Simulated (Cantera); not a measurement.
**Reactions in the system H-Nb-O**

Cantera with NASA thermochemical tables; ideal gases at 1 bar, condensed phases pure. Values are per mole of reaction as written; species without (g) are pure solids or liquids, kept so even where they would boil at 1 bar. NbO: taken at fixed stoichiometry.

H₂O(g) + NbO₂(g) = H₂O₂(g) + NbO

```tsv
T (K)	ΔH° (kJ)	ΔS° (J/K)	ΔG° (kJ)	log10 K
625	-111.0	-174.4	-2.0	0.17
675	-110.4	-173.4	6.7	-0.52
725	-109.7	-172.4	15.3	-1.10
775	-109.0	-171.5	23.9	-1.61
825	-108.2	-170.5	32.5	-2.05
```

3 NbO₂(g) = O₃(g) + 3 NbO

```csv
T (K),ΔH° (kJ),ΔS° (J/K),ΔG° (kJ),log10 K
625,-506.2,-416.9,-245.6,20.53
675,-504.4,-414.1,-224.8,17.40
725,-502.5,-411.5,-204.2,14.71
775,-500.6,-409.0,-183.7,12.38
825,-498.7,-406.5,-163.3,10.34
```
